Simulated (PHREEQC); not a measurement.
HCl is added in steps, without added water, to 1 kg of water holding 0.0042 mol/kgw KH2PO4 and 0.076 mol/kgw HF, at 75 °C. Oxygen alone is held at its pressure in air (log pO2 = -0.68). No CO2 enters from the air. Precipitation was switched off in this run.

Base run: PHREEQC, ion-association model, phreeqc.dat. Each further column changes one thing. The table gives pH.

| HCl added (mol) | base | diluted 100-fold with water | HF replaced by (CH3)4NF at the same molality | solids may form |
|---|---|---|---|---|
| 0 | 2.40 | 3.49 | 5.84 | 2.40 |
| 0.00735 | 2.13 | ? | 4.55 | 2.13 |
| 0.01365 | 1.94 | ? | 4.22 | 1.94 |
| 0.021 | 1.77 | ? | ? | 1.77 |
| 0.02835 | 1.65 | ? | 3.74 | 1.65 |
| 0.03465 | 1.56 | 1.53 | 3.58 | 1.56 |
| 0.042 | 1.48 | ? | ? | 1.48 |

**Question.** Some entries are withheld; supply them.

**Answer.** 
- 0.00735, diluted 100-fold with water: 2.17
- 0.01365, diluted 100-fold with water: 1.91
- 0.021, diluted 100-fold with water: 1.74
- 0.021, HF replaced by (CH3)4NF at the same molality: 3.95
- 0.02835, diluted 100-fold with water: 1.61
- 0.042, diluted 100-fold with water: 1.45
- 0.042, HF replaced by (CH3)4NF at the same molality: 3.39

Constants without temperature data keep their 25 °C values here. (CH3)4N+ isn't in the database: it is added as a free cation with an ion size of 4 Å. Solids allowed in the column 'solids may form': Sylvite.
